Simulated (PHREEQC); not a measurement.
Part of a PHREEQC output (ion-association model, wateq4f.dat) (species under 1e-09 mol/kgw left out):

```
Initial solution 1.

-----------------------------Solution composition------------------------------

	Elements           Molality       Moles

	Cl                4.089e-03   4.089e-03
	K                 6.900e-05   6.900e-05
	Ni                3.100e-04   3.100e-04
	Zn                1.700e-03   1.700e-03

----------------------------Description of solution----------------------------

                                       pH  =   5.250      Charge balance
                                       pe  =   4.000
                        Activity of water  =   1.000
                 Ionic strength (mol/kgw)  =   5.930e-03
                       Mass of water (kg)  =   1.000e+00
                 Total alkalinity (eq/kg)  =  -1.592e-18
                       Temperature (°C)  =  74.00
                  Electrical balance (eq)  =   1.134e-16
 Percent error, 100*(Cat-|An|)/(Cat+|An|)  =   0.00
                               Iterations  =   7
                                  Total H  = 1.110124e+02
                                  Total O  = 5.550622e+01

----------------------------Distribution of species----------------------------

                                               Log       Log       Log    mole V
   Species          Molality    Activity  Molality  Activity     Gamma  cm³/mol

   H+              6.104e-06   5.629e-06    -5.214    -5.250    -0.035      0.00
   OH-             3.627e-08   3.309e-08    -7.441    -7.480    -0.040     (0)
   H2O             5.551e+01   9.999e-01     1.744    -0.000     0.000     18.47
Cl            4.089e-03
   Cl-             4.007e-03   3.657e-03    -2.397    -2.437    -0.040     (0)
   ZnCl+           7.879e-05   7.198e-05    -4.104    -4.143    -0.039     (0)
   NiCl+           2.155e-06   1.969e-06    -5.666    -5.706    -0.039     (0)
   ZnCl2           3.260e-07   3.265e-07    -6.487    -6.486     0.001     (0)
   NiCl2           2.611e-08   2.615e-08    -7.583    -7.583     0.001     (0)
   ZnOHCl          2.455e-08   2.459e-08    -7.610    -7.609     0.001     (0)
   ZnCl3-          1.888e-09   1.725e-09    -8.724    -8.763    -0.039     (0)
K             6.900e-05
   K+              6.900e-05   6.298e-05    -4.161    -4.201    -0.040     (0)
Ni            3.100e-04
   Ni+2            3.077e-04   2.143e-04    -3.512    -3.669    -0.157     (0)
   NiCl+           2.155e-06   1.969e-06    -5.666    -5.706    -0.039     (0)
   NiOH+           1.109e-07   1.013e-07    -6.955    -6.994    -0.039     (0)
   NiCl2           2.611e-08   2.615e-08    -7.583    -7.583     0.001     (0)
Zn            1.700e-03
   Zn+2            1.615e-03   1.143e-03    -2.792    -2.942    -0.150     (0)
   ZnCl+           7.879e-05   7.198e-05    -4.104    -4.143    -0.039     (0)
   ZnOH+           5.932e-06   5.419e-06    -5.227    -5.266    -0.039     (0)
   ZnCl2           3.260e-07   3.265e-07    -6.487    -6.486     0.001     (0)
   ZnOHCl          2.455e-08   2.459e-08    -7.610    -7.609     0.001     (0)
   ZnCl3-          1.888e-09   1.725e-09    -8.724    -8.763    -0.039     (0)

------------------------------Saturation indices-------------------------------

  Phase               SI** log IAP   log K(347 K,   1 atm)

  Bunsenite        -3.15      6.83    9.98  NiO
  H2(g)           -18.50    -21.83   -3.33  H2
  H2O(g)           -0.42     -0.00    0.42  H2O
  Ni(OH)2          -7.12      6.83   13.95  Ni(OH)2
  O2(g)           -32.04    -35.14   -3.10  O2
  Zincite(c)       -1.32      7.56    8.88  ZnO
  Zn(OH)2-a        -4.89      7.56   12.45  Zn(OH)2
  Zn(OH)2-b        -4.19      7.56   11.75  Zn(OH)2
  Zn(OH)2-c        -4.64      7.56   12.20  Zn(OH)2
  Zn(OH)2-e        -3.94      7.56   11.50  Zn(OH)2
  Zn(OH)2-g        -4.15      7.56   11.71  Zn(OH)2
  Zn2(OH)3Cl       -7.77      7.43   15.20  Zn2(OH)3Cl
  Zn5(OH)8Cl2     -16.09     22.41   38.50  Zn5(OH)8Cl2
  ZnCl2           -13.04     -7.82    5.22  ZnCl2
  ZnMetal         -32.89    -10.94   21.95  Zn
  ZnO(a)           -3.75      7.56   11.31  ZnO

**For a gas, SI = log10(fugacity). Fugacity = pressure * phi / 1 atm.
  For ideal gases, phi = 1.
```

What share of the Cl does its main species hold, and what mean charge does dissolved Cl carry?

Cl- holds 98 % of the Cl; over all its species the charge per Cl is -0.96.

This is a speciation only: nothing precipitates in the calculation. Complexes and solids missing from the database can't appear. Away from 25 °C the constants follow the database's enthalpies or fits; those with neither stay at their 25 °C values. Rows of some solids may be left out of the saturation table. The pe isn't typed and stays at its default of 4, so the indices of metals, sulfur and redox gases mean little. Solids whose constants lack an enthalpy keep their 25 °C log K in the table.
